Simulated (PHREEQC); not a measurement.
PHREEQC input (ion-association model, wateq4f.dat):

```
SOLUTION_SPECIES
  PO4-3 + 3H+ = H3PO4  # constants of phreeqc.dat
    -log_k 21.721
    -delta_h -10.1 kJ
SOLUTION 1
  temp 50
  units mol/kgw
  pH 7 charge
  P 0.0085
  K 0.0122
  S(6) 0.43
  N(-3) 0.57
  Na 0.0048
END
```

Output:

```
Initial solution 1.

-----------------------------Solution composition------------------------------

	Elements           Molality       Moles

	K                 1.220e-02   1.220e-02
	N(-3)             5.700e-01   5.700e-01
	Na                4.800e-03   4.800e-03
	P                 8.500e-03   8.500e-03
	S(6)              4.300e-01   4.300e-01

----------------------------Description of solution----------------------------

                                       pH  =   1.349      Charge balance
                                       pe  =   4.000
                        Activity of water  =   0.984
                 Ionic strength (mol/kgw)  =   6.300e-01
                       Mass of water (kg)  =   1.000e+00
                 Total alkalinity (eq/kg)  =  -2.815e-01
                       Temperature (°C)  =  50.00
                  Electrical balance (eq)  =  -8.484e-13
 Percent error, 100*(Cat-|An|)/(Cat+|An|)  =  -0.00
                               Iterations  =  11
                                  Total H  = 1.135909e+02
                                  Total O  = 5.726022e+01

----------------------------Distribution of species----------------------------

                                               Log       Log       Log    mole V
   Species          Molality    Activity  Molality  Activity     Gamma  cm³/mol

   H+              5.984e-02   4.480e-02    -1.223    -1.349    -0.126      0.00
   OH-             1.936e-12   1.165e-12   -11.713   -11.934    -0.221     (0)
   H2O             5.551e+01   9.835e-01     1.744    -0.007     0.000     18.23
H(0)          1.954e-14
   H2              9.769e-15   1.129e-14   -14.010   -13.947     0.063     (0)
K             1.220e-02
   K+              1.044e-02   6.424e-03    -1.981    -2.192    -0.211     (0)
   KSO4-           1.756e-03   1.174e-03    -2.756    -2.930    -0.175     (0)
   KHPO4-          2.788e-11   1.864e-11   -10.555   -10.730    -0.175     (0)
N(-3)         5.700e-01
   NH4+            4.561e-01   3.338e-01    -0.341    -0.476    -0.136     (0)
   NH4SO4-         1.139e-01   7.477e-02    -0.943    -1.126    -0.183     (0)
   NH3             2.154e-08   2.154e-08    -7.667    -7.667     0.000     (0)
Na            4.800e-03
   Na+             4.345e-03   3.013e-03    -2.362    -2.521    -0.159     (0)
   NaSO4-          4.545e-04   3.039e-04    -3.342    -3.517    -0.175     (0)
   NaHPO4-         1.308e-11   8.741e-12   -10.884   -11.058    -0.175     (0)
O(0)          0.000e+00
   O2              0.000e+00   0.000e+00   -57.119   -57.056     0.063     (0)
P             8.500e-03
   H3PO4           7.088e-03   8.195e-03    -2.149    -2.086     0.063     (0)
   H2PO4-          1.412e-03   9.437e-04    -2.850    -3.025    -0.175     (0)
   HPO4-2          8.019e-09   1.488e-09    -8.096    -8.827    -0.731     (0)
   KHPO4-          2.788e-11   1.864e-11   -10.555   -10.730    -0.175     (0)
   NaHPO4-         1.308e-11   8.741e-12   -10.884   -11.058    -0.175     (0)
   PO4-3           1.050e-18   2.374e-20   -17.979   -19.624    -1.646     (0)
S(6)          4.300e-01
   HSO4-           2.146e-01   1.373e-01    -0.668    -0.862    -0.194     (0)
   NH4SO4-         1.139e-01   7.477e-02    -0.943    -1.126    -0.183     (0)
   SO4-2           9.929e-02   1.739e-02    -1.003    -1.760    -0.757     (0)
   KSO4-           1.756e-03   1.174e-03    -2.756    -2.930    -0.175     (0)
   NaSO4-          4.545e-04   3.039e-04    -3.342    -3.517    -0.175     (0)

------------------------------Saturation indices-------------------------------

  Phase               SI** log IAP   log K(323 K,   1 atm)

  H2(g)           -10.70    -13.95   -3.25  H2
  H2O(g)           -0.92     -0.01    0.91  H2O
  Mirabilite       -6.84     -6.87   -0.04  Na2SO4:10H2O
  NH3(g)           -8.97     -7.67    1.31  NH3
  O2(g)           -54.03    -57.06   -3.03  O2
  Thenardite       -6.59     -6.80   -0.21  Na2SO4

**For a gas, SI = log10(fugacity). Fugacity = pressure * phi / 1 atm.
  For ideal gases, phi = 1.
```

This is a speciation only: nothing precipitates in the calculation. Complexes and solids missing from the database can't appear. H3PO4, which wateq4f.dat lacks, is added to it with the constant of phreeqc.dat. Away from 25 °C the constants follow the database's enthalpies or fits; those with neither stay at their 25 °C values. Rows of some solids may be left out of the saturation table. The pe isn't typed and stays at its default of 4, so the indices of metals, sulfur and redox gases mean little. Solids whose constants lack an enthalpy keep their 25 °C log K in the table.
